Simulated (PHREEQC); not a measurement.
1 kg of water holding 0.031 mol/kgw NaCl, 0.043 mol/kgw KCl and 0.0074 mol/kgw H3BO3 is evaporated at 30 °C; the solids stay in contact with the brine. No CO2 enters from the air. Solids allowed: Halite, Sylvite, Borax, Boric_acid,s, KB5O8:4H2O, K2B4O7:4H2O, NaBO2:4H2O, NaB5O8:5H2O, Teepleite. Others were left out.

Equilibrium calculation in PHREEQC: Pitzer model, pitzer.dat.

| water left (kg) | ionic strength | water activity | Sylvite (mol) | Halite (mol) | Boric_acid,s (mol) | B in solution (mol/kgw) |
|---|---|---|---|---|---|---|
| 1 | 0.0740 | 0.997 | 0 | 0 | 0 | 0.00740 |
| 0.6755 | 0.110 | 0.996 | 0 | 0 | 0 | 0.0110 |
| 0.375 | 0.197 | 0.993 | 0 | 0 | 0 | 0.0197 |
| 0.2533 | ___ | 0.990 | 0 | 0 | 0 | 0.0292 |
| 0.1407 | ___ | 0.982 | 0 | 0 | 0 | 0.0526 |
| 0.09502 | 0.779 | 0.973 | 0 | 0 | 0 | 0.0779 |
| 0.05275 | 1.40 | 0.952 | 0 | 0 | 0 | ___ |
| 0.03564 | ___ | 0.929 | 0 | 0 | 0 | ___ |
| 0.01979 | 3.74 | 0.869 | 0 | 0 | 0 | 0.374 |
| 0.01337 | ___ | 0.801 | 0 | 0 | 0 | 0.553 |
| 0.007427 | 6.99 | ___ | 0.0221 | 0 | 0 | 0.996 |
| 0.005012 | 7.47 | 0.703 | 0.0305 | 0.00608 | 0.00105 | 1.27 |

Fill in the missing entries.


- 0.2533, ionic strength: 0.292
- 0.1407, ionic strength: 0.526
- 0.05275, B in solution (mol/kgw): 0.140
- 0.03564, ionic strength: 2.08
- 0.03564, B in solution (mol/kgw): 0.208
- 0.01337, ionic strength: 5.53
- 0.007427, water activity: 0.730
